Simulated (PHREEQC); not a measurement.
PHREEQC input (ion-association model, phreeqc.dat):

```
SOLUTION 1
  temp 65
  units mol/kgw
  pH 7 charge
  F 0.1016
  Si 0.0031
  N(-3) 0.0062
  S(6) 0.0003
END
```

Output (species under 1e-12 mol/kgw left out):

```
Initial solution 1.

-----------------------------Solution composition------------------------------

	Elements           Molality       Moles

	F                 1.016e-01   1.016e-01
	N(-3)             6.200e-03   6.200e-03
	S(6)              3.000e-04   3.000e-04
	Si                3.100e-03   3.100e-03

----------------------------Description of solution----------------------------

                                       pH  =   2.234      Charge balance
                                       pe  =   4.000
    Specific Conductance (µS/cm,  65°C)  = 5680
                        Density (g/cm³)  =   0.98148
                               Volume (L)  =   1.02115
                        Activity of water  =   0.998
                 Ionic strength (mol/kgw)  =   1.600e-02
                       Mass of water (kg)  =   1.000e+00
                 Total alkalinity (eq/kg)  =  -9.600e-02
                       Temperature (°C)  =  65.00
                  Electrical balance (eq)  =  -8.900e-15
 Percent error, 100*(Cat-|An|)/(Cat+|An|)  =  -0.00
                               Iterations  =  13
                                  Total H  = 1.111208e+02
                                  Total O  = 5.550742e+01

----------------------------Distribution of species----------------------------

                                               Log       Log       Log    mole V
   Species          Molality    Activity  Molality  Activity     Gamma  cm³/mol

   H+              6.559e-03   5.839e-03    -2.183    -2.234    -0.051      0.00
   OH-             2.471e-11   2.149e-11   -10.607   -10.668    -0.061     -3.93
   H2O             5.551e+01   9.983e-01     1.744    -0.001     0.000     18.37
F             1.016e-01
   HF              7.537e-02   7.565e-02    -1.123    -1.121     0.002     13.65
   F-              4.588e-03   3.989e-03    -2.338    -2.399    -0.061     -1.85
   SiF6-2          3.100e-03   1.824e-03    -2.509    -2.739    -0.230     43.24
   HF2-            1.520e-03   1.326e-03    -2.818    -2.877    -0.059     22.69
N(-3)         6.200e-03
   NH4+            6.193e-03   5.356e-03    -2.208    -2.271    -0.063     18.29
   NH4SO4-         6.712e-06   5.855e-06    -5.173    -5.232    -0.059     45.33
   NH3             6.205e-09   6.228e-09    -8.207    -8.206     0.002     24.73
S(6)          3.000e-04
   HSO4-           1.488e-04   1.298e-04    -3.827    -3.887    -0.059     41.52
   SO4-2           1.445e-04   8.487e-05    -3.840    -4.071    -0.231     16.37
   NH4SO4-         6.712e-06   5.855e-06    -5.173    -5.232    -0.059     45.33
Si            3.100e-03
   SiF6-2          3.100e-03   1.824e-03    -2.509    -2.739    -0.230     43.24
   H4SiO4          6.544e-09   6.568e-09    -8.184    -8.183     0.002     49.88

------------------------------Saturation indices-------------------------------

  Phase               SI** log IAP   log K(338 K,   1 atm)

  Chalcedony       -5.04     -8.18   -3.14  SiO2
  H2(g)           -12.63    -15.77   -3.14  H2
  H2O(g)           -0.61     -0.00    0.61  H2O
  NH3(g)           -9.28     -8.21    1.08  NH3
  O2(g)           -46.38    -49.46   -3.08  O2
  Quartz           -4.72     -8.18   -3.46  SiO2
  SiO2(a)          -5.76     -8.18   -2.42  SiO2

**For a gas, SI = log10(fugacity). Fugacity = pressure * phi / 1 atm.
  For ideal gases, phi = 1.
```

No solid was allowed to form. Species that the database lacks are ignored. Constants without temperature data keep their 25 °C values here. SiF6-2 is the database's only silicon fluoride. Rows of some solids may be left out of the saturation table. The pe isn't typed and stays at its default of 4, so the indices of metals, sulfur and redox gases mean little. The printed conductance leaves out ions that have no diffusion coefficient in the database. Solids whose constants lack an enthalpy keep their 25 °C log K in the table.
